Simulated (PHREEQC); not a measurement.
Solution (50 °C): 2.5 mmol/kgw PbCl2 and 19 mmol/kgw Zn(NO3)2. Closed to the air; pH follows from the charge balance.

All values are PHREEQC results (ion-association model, wateq4f.dat), not measurements.

**Question.** Give the saturation index SI = log(IAP/K) of Pb(OH)2 (Pb(OH)2), Cotunnite (PbCl2), Litharge (PbO), before anything precipitates. Which could form?

**Answer.** Pb(OH)2 -0.34; Cotunnite -3.57; Litharge -4.77. All of them are undersaturated. (pH 5.07.)

At this temperature some constants are extrapolated from 25 °C, and those without enthalpy data are left unchanged.

A positive SI says that a solid can form, not how fast.
